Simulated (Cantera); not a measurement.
Source: NASA polynomial tables (part measured, part estimated), evaluated in Cantera. Values are per mole of reaction as written; species without (g) are pure solids or liquids, kept so even where they would boil at 1 bar.

3 Sr + 2 NF₃(g) → 3 SrF₂ + 2 N(g)

```tsv
T (K)	ΔH° (kJ)	ΔS° (J/K)	ΔG° (kJ)	log10 K
1173	-2431.2	-94.5	-2320.4	103.33
1223	-2427.6	-91.4	-2315.8	98.90
1273	-2422.9	-87.7	-2311.3	94.84
1323	-2417.1	-83.2	-2307.0	91.08
1373	-2410.2	-78.1	-2303.0	87.61
1423	[?]	[?]	[?]	[?]
1473	-2393.6	-66.5	-2295.7	81.41
1523	[?]	[?]	[?]	[?]
```

### Question
What belongs in the gaps?

### Answer

- 1423, ΔH° (kJ): -2402.3
- 1423, ΔS° (J/K): -72.5
- 1423, ΔG° (kJ): -2299.2
- 1423, log10 K: 84.40
- 1523, ΔH° (kJ): -2384.4
- 1523, ΔS° (J/K): -60.3
- 1523, ΔG° (kJ): -2292.5
- 1523, log10 K: 78.63
